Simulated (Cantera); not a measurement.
A perfectly stirred reactor is fed with CH₄ : CO₂ = 1 : 1.1 (molar parts), at 81000 Pa; it is held at 1450 K, and followed from long to short residence time.

Detailed kinetics in Cantera: GRI-Mech 3.0 (53 species, 325 reactions).

x: mole fraction; the columns are a selection and need not sum to one.

| τ (s) | x CH₄ | x CO₂ | x O₂ | x HCO | x H₂ | x H₂O₂ | x CH₂O |
|---|---|---|---|---|---|---|---|
| 4.5 | 0.157 | 0.219 | <1e-12 | 9.50e-10 | 0.153 | <1e-12 | 1.18e-6 |
| 1.9 | ___ | ___ | <1e-12 | 5.17e-10 | ___ | <1e-12 | ___ |
| 0.83 | 0.320 | 0.408 | <1e-12 | 2.88e-10 | 0.0957 | <1e-12 | 1.86e-6 |
| 0.36 | 0.388 | 0.472 | <1e-12 | 2.11e-10 | 0.0655 | <1e-12 | 2.21e-6 |
| 0.15 | 0.432 | 0.504 | <1e-12 | 2.08e-10 | 0.0360 | <1e-12 | 2.62e-6 |
| 0.067 | 0.455 | 0.517 | <1e-12 | 2.08e-10 | 0.0172 | <1e-12 | 2.84e-6 |
| 0.029 | 0.468 | 0.522 | <1e-12 | 1.76e-10 | ___ | <1e-12 | 2.66e-6 |
| 0.012 | 0.473 | 0.523 | <1e-12 | 1.09e-10 | 0.00206 | <1e-12 | 1.97e-6 |
| 0.0053 | 0.475 | 0.524 | <1e-12 | 4.92e-11 | 0.000692 | <1e-12 | 1.11e-6 |
| 0.0023 | 0.476 | 0.524 | <1e-12 | 1.60e-11 | 0.000246 | <1e-12 | 4.59e-7 |

Question: Some entries are withheld; supply them.

Answer: 
- 1.9, x CH₄: 0.236
- 1.9, x CO₂: 0.314
- 1.9, x H₂: 0.122
- 1.9, x CH₂O: 1.59e-6
- 0.029, x H₂: 0.00658
